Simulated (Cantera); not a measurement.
Standard-state values (1 bar) from the NASA 1993 polynomials, evaluated with Cantera. Values are per mole of reaction as written; species without (g) are pure solids or liquids, kept so even where they would boil at 1 bar.

Task: Between 625 and 1825 K, where is each reaction favourable under standard conditions?
- 2 Cl2(g) + 2 SrO → 2 SrCl2 + O2(g)

Result: 
- 2 Cl2(g) + 2 SrO → 2 SrCl2 + O2(g): ΔG° is -400 kJ at 625 K and -335 kJ at 1825 K; it stays negative (K > 1). ΔH° is -361 kJ and ΔS° -14 J/K at 1825 K.
